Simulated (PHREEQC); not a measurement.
Make-up at 20 °C: 0.00079 mol Na2HAsO4, 0.018 mol NaHCO3 and 0.023 mol CuSO4 per kg of water. Closed to the air; pH follows from the charge balance.

Equilibrium calculation in PHREEQC: ion-association model, wateq4f.dat.

This is a speciation only: nothing precipitates in the calculation.

Order these S species by the share of S that they hold, largest first: CuSO4, NaSO4-, SO4-2.

SO4-2 (77 %), CuSO4 (20 %), NaSO4- (3.0 %)

The pH is 6.16 and the ionic strength 0.0670 mol/kgw. Saturation is exceeded, for instance for Malachite, Brochantite; the values hold only as long as no solid forms. The database has no arsenate complexes of Cu.
